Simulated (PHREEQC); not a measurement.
PHREEQC input (ion-association model, wateq4f.dat):

```
SOLUTION 1
  temp 20
  units mmol/kgw
  pH 7 charge
  F 24.26
  Cs 21
  Si 0.11
  C(4) 1 CO2(g) -3.4
END
```

Output (species under 1e-08 mol/kgw left out):

```
Initial solution 1.

-----------------------------Solution composition------------------------------

	Elements           Molality       Moles

	C(4)              1.560e-05   1.560e-05  Equilibrium with CO2(g)
	Cs                2.100e-02   2.100e-02
	F                 2.426e-02   2.426e-02
	Si                1.100e-04   1.100e-04

----------------------------Description of solution----------------------------

                                       pH  =   3.994      Charge balance
                                       pe  =   4.000
                        Activity of water  =   0.999
                 Ionic strength (mol/kgw)  =   2.122e-02
                       Mass of water (kg)  =   1.000e+00
                 Total alkalinity (eq/kg)  =  -3.260e-03
                       Total CO2 (mol/kg)  =   1.560e-05
                       Temperature (°C)  =  20.00
                  Electrical balance (eq)  =  -1.731e-12
 Percent error, 100*(Cat-|An|)/(Cat+|An|)  =  -0.00
                               Iterations  =   9
                                  Total H  = 1.110153e+02
                                  Total O  = 5.550625e+01

----------------------------Distribution of species----------------------------

                                               Log       Log       Log    mole V
   Species          Molality    Activity  Molality  Activity     Gamma  cm³/mol

   H+              1.141e-04   1.014e-04    -3.943    -3.994    -0.052      0.00
   H2O             5.551e+01   9.992e-01     1.744    -0.000     0.000     18.05
C(4)          1.560e-05
   CO2             1.552e-05   1.560e-05    -4.809    -4.807     0.002     (0)
   HCO3-           7.304e-08   6.383e-08    -7.136    -7.195    -0.059     (0)
Cs            2.100e-02
   Cs+             2.100e-02   1.824e-02    -1.678    -1.739    -0.061     (0)
F             2.426e-02
   F-              2.070e-02   1.790e-02    -1.684    -1.747    -0.063     (0)
   HF              2.478e-03   2.490e-03    -2.606    -2.604     0.002     (0)
   HF2-            1.897e-04   1.640e-04    -3.722    -3.785    -0.063     (0)
   SiF6-2          1.100e-04   6.360e-05    -3.959    -4.197    -0.238     (0)
   H2F2            1.921e-05   1.931e-05    -4.716    -4.714     0.002     (0)
Si            1.100e-04
   SiF6-2          1.100e-04   6.360e-05    -3.959    -4.197    -0.238     (0)

------------------------------Saturation indices-------------------------------

  Phase               SI** log IAP   log K(293 K,   1 atm)

  Chalcedony       -4.51     -8.12   -3.61  SiO2
  CO2(g)           -3.40     -4.81   -1.41  CO2
  Cristobalite     -4.47     -8.12   -3.66  SiO2
  H2(g)           -15.99    -19.12   -3.13  H2
  H2O(g)           -1.64     -0.00    1.64  H2O
  O2(g)           -52.94    -55.79   -2.85  O2
  Quartz           -4.07     -8.12   -4.06  SiO2
  Silicagel        -5.05     -8.12   -3.07  SiO2
  SiO2(a)          -5.37     -8.12   -2.75  SiO2

**For a gas, SI = log10(fugacity). Fugacity = pressure * phi / 1 atm.
  For ideal gases, phi = 1.
```

No solid was allowed to form. Species that the database lacks are ignored. SiF6-2 is the database's only silicon fluoride. Rows of some solids may be left out of the saturation table. The pe isn't typed and stays at its default of 4, so the indices of metals, sulfur and redox gases mean little.
